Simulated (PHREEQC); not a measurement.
Ca(OH)2 is added in steps, without added water, to 1 kg of water holding 0.23 mol KH2PO4, 0.062 mol HNO3 and 0.064 mol H3AsO4, at 23 °C. O2 is buffered at 0.21 atm. No CO2 enters from the air. The run lets Portlandite, Hydroxyapatite, Ca3(AsO4)2:4w precipitate or redissolve, and no other solid.

Base run: PHREEQC, ion-association model, wateq4f.dat. Each further column changes one thing. The table gives pH.

```csv
Ca(OH)2 added (mol),base,metal-ligand complexes left out,Davies equation for every ion,Debye-Hückel limiting law,all activity coefficients set to 1
0,2.20,2.20,2.21,2.12,2.32
0.0575,3.39,3.43,3.40,3.28,3.51
0.09583,4.59,4.33,4.58,4.94,4.41
0.1533,4.79,4.57,4.79,[?],4.61
0.2108,5.36,5.27,5.37,5.40,5.40
0.2492,6.06,6.08,6.07,[?],6.39
0.3067,6.80,6.82,6.81,6.42,[?]
0.3642,10.51,10.51,10.52,[?],11.17
0.4025,12.13,12.13,12.17,11.91,12.41
0.46,13.01,13.01,13.04,12.90,[?]
```

**Question.** Complete the blanks.

**Answer.** 
- 0.1533, Debye-Hückel limiting law: 5.08
- 0.2492, Debye-Hückel limiting law: 5.78
- 0.3067, all activity coefficients set to 1: 7.17
- 0.3642, Debye-Hückel limiting law: 9.73
- 0.46, all activity coefficients set to 1: 13.18

H3PO4, which wateq4f.dat lacks, is added to it with the constant of phreeqc.dat. The database has no arsenate complexes of Ca.
